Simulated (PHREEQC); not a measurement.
Dissolve 0.0057 mol CaSO4 and 0.0055 mol KCl per kg of water at 25 °C. Closed to the air; pH follows from the charge balance.

All values are PHREEQC results (ion-association model, phreeqc.dat), not measurements.

Q: Give the saturation index SI = log(IAP/K) of Gypsum (CaSO4:2H2O), Sylvite (KCl), before anything precipitates. Which could form?

A: Gypsum -0.61; Sylvite -5.56. All of them are undersaturated.
